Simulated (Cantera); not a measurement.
Premixed flame

A freely propagating, adiabatic, planar premixed flame of 7.75 % C₂H₆, 19.4 % O₂, 72.9 % N₂, equivalence ratio 1.4, unburnt at 523 K and 101000 Pa; mixture-averaged transport, grid criteria slope 0.08 and curve 0.16, no radiation.

Model: GRI-Mech 3.0 (53 species, 325 reactions), integrated in Cantera. Burning velocities carry a grid error of a few per cent, more on coarse grids.

```json
[
 {"z (mm)": "-1.12", "T (K)": "523", "u (m/s)": "0.782", "x C₂H₆": "0.0773", "x O₂": "0.193", "x CO": "1.12e-5", "x HO₂": "2.44e-7", "x C₂H₂": "1.37e-7", "x CH₂": "<1e-8"},
 {"z (mm)": "-0.745", "T (K)": "526", "u (m/s)": "0.790", "x C₂H₆": "0.0769", "x O₂": "0.192", "x CO": "0.000111", "x HO₂": "2.42e-6", "x C₂H₂": "1.77e-6", "x CH₂": "<1e-8"},
 {"z (mm)": "-0.559", "T (K)": "540", "u (m/s)": "0.816", "x C₂H₆": "0.0762", "x O₂": "0.190", "x CO": "0.000602", "x HO₂": "1.34e-5", "x C₂H₂": "1.24e-5", "x CH₂": "<1e-8"},
 {"z (mm)": "-0.373", "T (K)": "628", "u (m/s)": "0.964", "x C₂H₆": "0.0728", "x O₂": "0.180", "x CO": "0.00426", "x HO₂": "0.000105", "x C₂H₂": "0.000122", "x CH₂": "<1e-8"},
 {"z (mm)": "-0.186", "T (K)": "1070", "u (m/s)": "1.71", "x C₂H₆": "0.0480", "x O₂": "0.134", "x CO": "0.0279", "x HO₂": "0.000392", "x C₂H₂": "0.00114", "x CH₂": "1.13e-7"},
 {"z (mm)": "-0.0932", "T (K)": "1469", "u (m/s)": "2.42", "x C₂H₆": "0.0188", "x O₂": "0.0879", "x CO": "0.0558", "x HO₂": "0.000258", "x C₂H₂": "0.00271", "x CH₂": "8.24e-6"},
 {"z (mm)": "0", "T (K)": "1822", "u (m/s)": "3.07", "x C₂H₆": "0.00124", "x O₂": "0.0415", "x CO": "0.0852", "x HO₂": "7.73e-5", "x C₂H₂": "0.00435", "x CH₂": "8.60e-5"},
 {"z (mm)": "0.0932", "T (K)": "2003", "u (m/s)": "3.39", "x C₂H₆": "9.37e-6", "x O₂": "0.0152", "x CO": "0.0967", "x HO₂": "1.03e-5", "x C₂H₂": "0.00232", "x CH₂": "7.82e-5"},
 {"z (mm)": "0.186", "T (K)": "2065", "u (m/s)": "3.49", "x C₂H₆": "9.24e-8", "x O₂": "0.00525", "x CO": "0.0958", "x HO₂": "2.00e-6", "x C₂H₂": "0.000659", "x CH₂": "2.47e-5"},
 {"z (mm)": "0.373", "T (K)": "2094", "u (m/s)": "3.53", "x C₂H₆": "<1e-8", "x O₂": "0.00101", "x CO": "0.0906", "x HO₂": "4.04e-7", "x C₂H₂": "4.71e-5", "x CH₂": "1.51e-6"},
 {"z (mm)": "0.745", "T (K)": "2111", "u (m/s)": "3.54", "x C₂H₆": "<1e-8", "x O₂": "0.000426", "x CO": "0.0876", "x HO₂": "2.15e-7", "x C₂H₂": "5.99e-7", "x CH₂": "1.56e-8"},
 {"z (mm)": "1.49", "T (K)": "2130", "u (m/s)": "3.57", "x C₂H₆": "<1e-8", "x O₂": "0.000281", "x CO": "0.0874", "x HO₂": "1.46e-7", "x C₂H₂": "<1e-8", "x CH₂": "<1e-8"},
 {"z (mm)": "2.98", "T (K)": "2150", "u (m/s)": "3.60", "x C₂H₆": "<1e-8", "x O₂": "0.000155", "x CO": "0.0878", "x HO₂": "8.18e-8", "x C₂H₂": "<1e-8", "x CH₂": "<1e-8"}
]
```
x: mole fraction of selected species; z is measured from the peak of heat release.

* **laminar burning velocity**: 77.9 cm/s
* **thermal thickness**: 0.373 mm
* **peak x(CO)**: 0.0971
* **peak x(HO₂)**: 0.000397
* **peak x(C₂H₂)**: 0.00435
* **peak x(CH₂)**: 0.000102
